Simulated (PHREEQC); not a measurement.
Predominance of As at 25 °C: total As 2e-05 mol/kgw, in an inert sodium salt; pH is set by adding NaOH or an inert acid, and the ionic strength runs from 0.10 to 0.24 mol/kgw over the map. No CO2 enters from the air. The second axis is pe, inside the stability field of water, with full redox equilibrium. Solids allowed: Arsenolite, As_native. Others were left out.  Each point names the form that holds most of the As.

All values are PHREEQC results (ion-association model, wateq4f.dat), not measurements.

Task: At pe = -3, how does the predominant form change with pH (grid from 4 to 13, step 1)?

Result: As_native (solid) at pH 4 to 5; H3AsO3 (aq) at pH 6 to 8; HAsO4-2 at pH 9 to 11; AsO4-3 at pH 12 to 13.

Task: At pe = 8, how does the predominant form change with pH (grid from 1 to 12, step 1)?

Result: H3AsO3 (aq) at pH 1; H3AsO4 (aq) at pH 2; H2AsO4- at pH 3 to 6; HAsO4-2 at pH 7 to 11; AsO4-3 at pH 12.

Phases and species missing from the database can't appear, and slow reactions may keep a real system off this map.
